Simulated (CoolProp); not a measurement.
Isopentane at 405.77 K and 0.858 MPa is compressed adiabatically to 1.68 MPa with isentropic efficiency 0.6. Each further row changes one setting.

Model: reference Helmholtz-energy equation of state, Lemmon 2006, in CoolProp. It is a short technical equation, of lower accuracy than the large ones.

```tsv
case	work (kJ/kg)	final temperature (K)	final density (kg/m³)
as stated	?	?	?
efficiency 1	25.6	?	?
efficiency 0.65	?	?	45.6
```

Task: Complete the blanks.

Result: 
- as stated, work (kJ/kg): 42.6
- as stated, final temperature (K): 434.5
- as stated, final density (kg/m³): 45.2
- efficiency 1, final temperature (K): 428.2
- efficiency 1, final density (kg/m³): 47.1
- efficiency 0.65, work (kJ/kg): 39.3
- efficiency 0.65, final temperature (K): 433.3
